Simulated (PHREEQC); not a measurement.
PHREEQC input (Pitzer model, pitzer.dat):

```
SOLUTION 1
  temp 75
  units mol/kgw
  pH 7 charge
  C(4) 0.62
  K 0.70922
  Cl 0.00022
END
```

Output:

```
Initial solution 1.

-----------------------------Solution composition------------------------------

	Elements           Molality       Moles

	C(4)              6.200e-01   6.200e-01
	Cl                2.200e-04   2.200e-04
	K                 7.092e-01   7.092e-01

----------------------------Description of solution----------------------------

                                       pH  =   8.672      Charge balance
                                       pe  =   4.000
    Specific Conductance (µS/cm,  75°C)  = 125436
                        Density (g/cm³)  =   1.01651
                               Volume (L)  =   1.04816
                        Activity of water  =   0.979
                 Ionic strength (mol/kgw)  =   7.994e-01
                       Mass of water (kg)  =   1.000e+00
                 Total alkalinity (eq/kg)  =   7.090e-01
                       Total CO2 (mol/kg)  =   6.200e-01
                       Temperature (°C)  =  75.00
                  Electrical balance (eq)  =  -4.402e-11
 Percent error, 100*(Cat-|An|)/(Cat+|An|)  =  -0.00
                               Iterations  =  13
                         Gamma iterations  =   3
                      Osmotic coefficient  =   0.88435
                         Density of water  =   0.97484
                                  Total H  = 1.115411e+02
                                  Total O  = 5.736503e+01

----------------------------Distribution of species----------------------------

                                                    MacInnes  MacInnes
                                MacInnes       Log       Log       Log    mole V
   Species          Molality    Activity  Molality  Activity     Gamma  cm³/mol

   OH-             1.403e-04   9.443e-05    -3.853    -4.025    -0.172     -2.24
   H+              4.649e-09   2.128e-09    -8.333    -8.672    -0.339      0.00
   H2O             5.551e+01   9.790e-01     1.744    -0.009     0.000     18.48
C(4)          6.200e-01
   HCO3-           5.285e-01   3.191e-01    -0.277    -0.496    -0.219     27.78
   CO3-2           9.018e-02   1.097e-02    -1.045    -1.960    -0.915      0.27
   CO2             1.322e-03   1.421e-03    -2.879    -2.847     0.031     37.08
Cl            2.200e-04
   Cl-             2.200e-04   1.336e-04    -3.658    -3.874    -0.217     18.76
K             7.092e-01
   K+              7.092e-01   4.458e-01    -0.149    -0.351    -0.202     10.70

------------------------------Saturation indices-------------------------------

  Phase               SI** log IAP   log K(348 K,   1 atm)

  CO2(g)           -0.97     -2.85   -1.87  CO2
  H2O(g)           -0.43     -0.01    0.42  H2O
  Kalicinite       -1.04    -10.98   -9.94  KHCO3
  Sylvite          -5.48     -4.23    1.25  KCl

**For a gas, SI = log10(fugacity). Fugacity = pressure * phi / 1 atm.
  For ideal gases, phi = 1.
```

This is a speciation only: nothing precipitates in the calculation. At this temperature some constants are extrapolated from 25 °C, and those without enthalpy data are left unchanged. Rows of some solids may be left out of the saturation table. The pe isn't typed and stays at its default of 4, so the indices of metals, sulfur and redox gases mean little. Solids whose constants lack an enthalpy keep their 25 °C log K in the table.
